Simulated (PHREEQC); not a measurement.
Part of a PHREEQC output (Pitzer model, pitzer.dat) (species under 1e-09 mol/kgw left out):

```
Initial solution 1.

-----------------------------Solution composition------------------------------

	Elements           Molality       Moles

	Ba                1.500e-03   1.500e-03
	C(4)              4.400e-04   4.400e-04
	Cl                3.540e-03   3.540e-03
	Na                9.800e-04   9.800e-04

----------------------------Description of solution----------------------------

                                       pH  =   8.190      Charge balance
                                       pe  =   4.000
    Specific Conductance (µS/cm,  25°C)  = 492
                        Density (g/cm³)  =   0.99737
                               Volume (L)  =   1.00302
                        Activity of water  =   1.000
                 Ionic strength (mol/kgw)  =   5.484e-03
                       Mass of water (kg)  =   1.000e+00
                 Total alkalinity (eq/kg)  =   4.400e-04
                       Total CO2 (mol/kg)  =   4.400e-04
                       Temperature (°C)  =  25.00
                  Electrical balance (eq)  =   4.228e-13
 Percent error, 100*(Cat-|An|)/(Cat+|An|)  =   0.00
                               Iterations  =  10
                         Gamma iterations  =   3
                      Osmotic coefficient  =   0.95709
                         Density of water  =   0.99704
                                  Total H  = 1.110129e+02
                                  Total O  = 5.550753e+01

----------------------------Distribution of species----------------------------

                                                    MacInnes  MacInnes
                                MacInnes       Log       Log       Log    mole V
   Species          Molality    Activity  Molality  Activity     Gamma  cm³/mol

   OH-             1.696e-06   1.567e-06    -5.770    -5.805    -0.035     -4.06
   H+              7.008e-09   6.460e-09    -8.154    -8.190    -0.035      0.00
   H2O             5.551e+01   9.999e-01     1.744    -0.000     0.000     18.07
Ba            1.500e-03
   Ba+2            1.500e-03   1.089e-03    -2.824    -2.963    -0.139    -12.61
C(4)          4.400e-04
   HCO3-           4.304e-04   3.995e-04    -3.366    -3.398    -0.032     24.79
   CO2             5.665e-06   5.666e-06    -5.247    -5.247     0.000     34.43
   CO3-2           3.976e-06   2.832e-06    -5.401    -5.548    -0.147     -3.59
Cl            3.540e-03
   Cl-             3.540e-03   3.269e-03    -2.451    -2.486    -0.035     18.11
Na            9.800e-04
   Na+             9.800e-04   9.064e-04    -3.009    -3.043    -0.034     -1.42

------------------------------Saturation indices-------------------------------

  Phase               SI** log IAP   log K(298 K,   1 atm)

  CO2(g)           -3.78     -5.25   -1.47  CO2
  H2O(g)           -1.50     -0.00    1.50  H2O
  Halite           -7.11     -5.53    1.58  NaCl
  Nahcolite        -6.04    -16.78  -10.74  NaHCO3
  Natron          -10.81    -11.63   -0.82  Na2CO3:10H2O
  Trona           -17.03    -28.41  -11.38  Na3H(CO3)2:2H2O

**For a gas, SI = log10(fugacity). Fugacity = pressure * phi / 1 atm.
  For ideal gases, phi = 1.
```

Q: What share of the C does its main species hold, and what mean charge does dissolved C carry?

A: HCO3- holds 98 % of the C; over all its species the charge per C is -1.00.

No solid was allowed to form. Rows of some solids may be left out of the saturation table. The pe isn't typed and stays at its default of 4, so the indices of metals, sulfur and redox gases mean little.
